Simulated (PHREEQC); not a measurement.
## Reverse-osmosis reject (model solution)

A made-up water analysis in mg/kgw, 30 °C, pH 6.97:

| constituent | mg/kgw |
|---|---|
| Na | 1950 |
| K | 32.4 |
| Ca | 273 |
| Mg | 820 |
| Cl | 4270 |
| S(6) as SO4 | 2020 |
| Alkalinity as HCO3 | 3.87 |
| B | 0.402 |
| Ba | 2.75 |
| Si as SiO2 | 3.9 |
| Sr | 79.5 |

Valence states are taken as typed.

The numbers come from PHREEQC with the Pitzer model, pitzer.dat.

Precipitation was switched off in this run.

**Question.** Predict the specific conductance, density, charge-balance error.

**Answer.** specific conductance 17000 µS/cm; density 1.003 g/cm³; charge-balance error 1.8 %.

**Question.** In which forms is C present?

**Answer.** HCO3- 86 %, CO2 13 % of the C.

Examples of supersaturated solids here: Barite, Celestite. Others may be too.
